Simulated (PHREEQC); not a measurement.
PHREEQC input (ion-association model, wateq4f.dat):

```
SOLUTION 1
  temp 40
  units mol/kgw
  pH 7 charge
  S(6) 0.10839
  Ni 0.034
  Fe(3) 0.00026
END
```

Output (species under 1e-08 mol/kgw left out):

```
Initial solution 1.

-----------------------------Solution composition------------------------------

	Elements           Molality       Moles

	Fe(3)             2.600e-04   2.600e-04
	Ni                3.400e-02   3.400e-02
	S(6)              1.084e-01   1.084e-01

----------------------------Description of solution----------------------------

                                       pH  =   1.233      Charge balance
                                       pe  =   4.000
                        Activity of water  =   0.997
                 Ionic strength (mol/kgw)  =   1.660e-01
                       Mass of water (kg)  =   1.000e+00
                 Total alkalinity (eq/kg)  =  -1.485e-01
                       Temperature (°C)  =  40.00
                  Electrical balance (eq)  =   3.469e-17
 Percent error, 100*(Cat-|An|)/(Cat+|An|)  =   0.00
                               Iterations  =  15
                                  Total H  = 1.111604e+02
                                  Total O  = 5.593978e+01

----------------------------Distribution of species----------------------------

                                               Log       Log       Log    mole V
   Species          Molality    Activity  Molality  Activity     Gamma  cm³/mol

   H+              7.306e-02   5.851e-02    -1.136    -1.233    -0.096      0.00
   H2O             5.551e+01   9.965e-01     1.744    -0.002     0.000     18.16
Fe(3)         2.600e-04
   FeSO4+          1.625e-04   1.211e-04    -3.789    -3.917    -0.128     (0)
   FeHSO4+2        6.219e-05   1.956e-05    -4.206    -4.709    -0.502     (0)
   Fe(SO4)2-       2.567e-05   1.922e-05    -4.591    -4.716    -0.126     (0)
   Fe+3            8.670e-06   1.174e-06    -5.062    -5.930    -0.868     (0)
   FeOH+2          9.691e-07   2.994e-07    -6.014    -6.524    -0.510     (0)
Ni            3.400e-02
   Ni+2            2.332e-02   7.332e-03    -1.632    -2.135    -0.502     (0)
   NiSO4           1.067e-02   1.109e-02    -1.972    -1.955     0.017     (0)
   Ni(SO4)2-2      1.148e-05   3.611e-06    -4.940    -5.442    -0.502     (0)
S(6)          1.084e-01
   HSO4-           7.488e-02   5.514e-02    -1.126    -1.259    -0.133     (0)
   SO4-2           2.254e-02   6.858e-03    -1.647    -2.164    -0.517     (0)
   NiSO4           1.067e-02   1.109e-02    -1.972    -1.955     0.017     (0)
   FeSO4+          1.625e-04   1.211e-04    -3.789    -3.917    -0.128     (0)
   FeHSO4+2        6.219e-05   1.956e-05    -4.206    -4.709    -0.502     (0)
   Fe(SO4)2-       2.567e-05   1.922e-05    -4.591    -4.716    -0.126     (0)
   Ni(SO4)2-2      1.148e-05   3.611e-06    -4.940    -5.442    -0.502     (0)

------------------------------Saturation indices-------------------------------

  Phase               SI** log IAP   log K(313 K,   1 atm)

  Bunsenite       -11.28      0.33   11.61  NiO
  Fe(OH)3(a)       -7.13     -2.24    4.89  Fe(OH)3
  Goethite         -0.73     -2.23   -1.51  FeOOH
  H2(g)           -10.47    -13.68   -3.21  H2
  H2O(g)           -1.14     -0.00    1.14  H2O
  Hematite          0.62     -4.47   -5.09  Fe2O3
  JarositeH        -8.64    -15.96   -7.33  (H3O)Fe3(SO4)2(OH)6
  Maghemite       -10.85     -4.47    6.39  Fe2O3
  Morenosite       -2.05     -4.31   -2.26  NiSO4:7H2O
  Ni(OH)2         -11.54      0.33   11.87  Ni(OH)2
  Ni4(OH)6SO4     -35.32     -3.32   32.00  Ni4(OH)6SO4
  O2(g)           -57.43    -60.42   -2.98  O2
  Retgersite       -2.31     -4.31   -2.00  NiSO4:6H2O

**For a gas, SI = log10(fugacity). Fugacity = pressure * phi / 1 atm.
  For ideal gases, phi = 1.
```

No solid was allowed to form. The solution is supersaturated, for example in Hematite (slow to form), so a real one may precipitate; this is no full list. Constants without temperature data keep their 25 °C values here. Rows of some solids may be left out of the saturation table. The pe isn't typed and stays at its default of 4, so the indices of metals, sulfur and redox gases mean little. Solids whose constants lack an enthalpy keep their 25 °C log K in the table.
